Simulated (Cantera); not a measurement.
**C₂H₆ + O₂ + N₂ (carbon deposition, reforming and gasification)**

A closed system holds: 1 mol C₂H₆, a varied amount of O₂, 0.53 mol N₂, held at 2425 K and 1 atm.

Equilibrium computed with Cantera from the NASA thermochemical tables; the gas is ideal and each condensed phase is pure. Candidate condensed phases: C, C₆H₆, C₇H₈, C₈H₁₈, H₂O; 136 gas species. Rates play no part.

From 0.014 mol O₂ to 0.67 mol O₂ the condensed part is C(graphite). From 1.1 mol O₂ to 1.8 mol O₂ nothing is condensed. The main C-bearing gas is HCN at 0.014 mol O₂ and CO at 1.8 mol O₂.

```tsv
n(O₂) (mol)	x H₂	x CO	x H₂O	x N₂	x CO₂	x HCN	x H	x C₂H₂ (acetylene)	n C(graphite)
0.014	0.811	0.00781	1.89e-7	0.137	3.04e-10	0.0195	0.0160	0.00633	1.85
0.023	0.807	0.0128	3.07e-7	0.136	8.12e-10	0.0194	0.0160	0.00630	1.83
0.037	0.801	0.0204	4.87e-7	0.135	2.07e-9	0.0192	0.0159	0.00625	1.80
0.06	0.791	0.0326	7.70e-7	0.134	5.31e-9	0.0190	0.0158	0.00617	1.76
0.097	0.775	0.0517	1.20e-6	0.131	1.33e-8	0.0186	0.0157	0.00605	1.68
0.16	0.750	0.0825	1.84e-6	0.127	3.39e-8	0.0180	0.0154	0.00585	1.56
0.26	0.712	0.127	2.71e-6	0.120	8.10e-8	0.0171	0.0150	0.00556	1.36
0.41	0.663	0.187	3.70e-6	0.112	1.75e-7	0.0159	0.0145	0.00518	1.06
0.67	0.592	0.273	4.83e-6	0.100	3.72e-7	0.0142	0.0137	0.00462	0.536
1.1	0.501	0.356	0.0320	0.0952	0.00380	2.12e-6	0.0126	1.08e-10	0
1.8	0.292	0.316	0.242	0.0953	0.0438	1.10e-7	0.00960	<1e-12	0
```
x: gas mole fraction; n: condensed amount in mol.
